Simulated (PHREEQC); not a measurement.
Part of a PHREEQC output (ion-association model, wateq4f.dat) (species under 1e-09 mol/kgw left out):

```
Initial solution 1.

-----------------------------Solution composition------------------------------

	Elements           Molality       Moles

	B                 1.100e-04   1.100e-04
	C(4)              3.239e-04   3.239e-04  Equilibrium with CO2(g)
	F                 4.900e-01   4.900e-01
	N(-3)             2.900e-02   2.900e-02
	S(6)              6.200e-05   6.200e-05
	Si                7.200e-02   7.200e-02

----------------------------Description of solution----------------------------

                                       pH  =   1.036      Charge balance
                                       pe  =   4.000
                        Activity of water  =   0.995
                 Ionic strength (mol/kgw)  =   2.168e-01
                       Mass of water (kg)  =   1.000e+00
                 Total alkalinity (eq/kg)  =  -4.611e-01
                       Total CO2 (mol/kg)  =   3.239e-04
                       Temperature (°C)  =  25.00
                  Electrical balance (eq)  =  -6.053e-14
 Percent error, 100*(Cat-|An|)/(Cat+|An|)  =  -0.00
                               Iterations  =  21
                                  Total H  = 1.113012e+02
                                  Total O  = 5.550711e+01

----------------------------Distribution of species----------------------------

                                               Log       Log       Log    mole V
   Species          Molality    Activity  Molality  Activity     Gamma  cm³/mol

   H+              1.158e-01   9.198e-02    -0.936    -1.036    -0.100      0.00
   H2O             5.551e+01   9.954e-01     1.744    -0.002     0.000     18.07
B             1.100e-04
   BF4-            1.091e-04   7.346e-05    -3.962    -4.134    -0.172     (0)
   BF3OH-          8.355e-07   5.625e-07    -6.078    -6.250    -0.172     (0)
   H3BO3           3.209e-08   3.373e-08    -7.494    -7.472     0.022     (0)
   BF2(OH)2-       2.377e-08   1.600e-08    -7.624    -7.796    -0.172     (0)
C(4)          3.239e-04
   CO2             3.239e-04   3.405e-04    -3.490    -3.468     0.022     (0)
   HCO3-           2.211e-09   1.639e-09    -8.655    -8.785    -0.130     (0)
F             4.900e-01
   SiF6-2          7.200e-02   2.085e-02    -1.143    -1.681    -0.538     (0)
   HF              4.553e-02   4.786e-02    -1.342    -1.320     0.022     (0)
   H2F2            5.678e-03   5.969e-03    -2.246    -2.224     0.022     (0)
   F-              4.954e-04   3.469e-04    -3.305    -3.460    -0.155     (0)
   BF4-            1.091e-04   7.346e-05    -3.962    -4.134    -0.172     (0)
   HF2-            9.096e-05   6.371e-05    -4.041    -4.196    -0.155     (0)
   BF3OH-          8.355e-07   5.625e-07    -6.078    -6.250    -0.172     (0)
   BF2(OH)2-       2.377e-08   1.600e-08    -7.624    -7.796    -0.172     (0)
N(-3)         2.900e-02
   NH4+            2.900e-02   2.155e-02    -1.538    -1.666    -0.129     (0)
   NH4SO4-         1.443e-06   1.058e-06    -5.841    -5.975    -0.135     (0)
S(6)          6.200e-05
   HSO4-           4.713e-05   3.409e-05    -4.327    -4.467    -0.141     (0)
   SO4-2           1.343e-05   3.812e-06    -4.872    -5.419    -0.547     (0)
   NH4SO4-         1.443e-06   1.058e-06    -5.841    -5.975    -0.135     (0)
Si            7.200e-02
   SiF6-2          7.200e-02   2.085e-02    -1.143    -1.681    -0.538     (0)
   H4SiO4          1.031e-07   1.083e-07    -6.987    -6.965     0.022     (0)

------------------------------Saturation indices-------------------------------

  Phase               SI** log IAP   log K(298 K,   1 atm)

  Chalcedony       -3.41     -6.96   -3.55  SiO2
  CO2(g)           -2.00     -3.47   -1.47  CO2
  Cristobalite     -3.37     -6.96   -3.59  SiO2
  H2(g)           -10.07    -13.22   -3.15  H2
  H2O(g)           -1.51     -0.00    1.51  H2O
  NH3(g)          -11.64     -9.87    1.77  NH3
  O2(g)           -63.05    -65.94   -2.89  O2
  Quartz           -2.98     -6.96   -3.98  SiO2
  Silicagel        -3.94     -6.96   -3.02  SiO2
  SiO2(a)          -4.25     -6.96   -2.71  SiO2

**For a gas, SI = log10(fugacity). Fugacity = pressure * phi / 1 atm.
  For ideal gases, phi = 1.
```

Q: What share of the S does its main species hold, and what mean charge does dissolved S carry?

A: HSO4- holds 76 % of the S; over all its species the charge per S is -1.22.

This is a speciation only: nothing precipitates in the calculation. SiF6-2 is the database's only silicon fluoride. Real BF4- forms and hydrolyses slowly; the run takes it at equilibrium. Rows of some solids may be left out of the saturation table. The pe isn't typed and stays at its default of 4, so the indices of metals, sulfur and redox gases mean little.
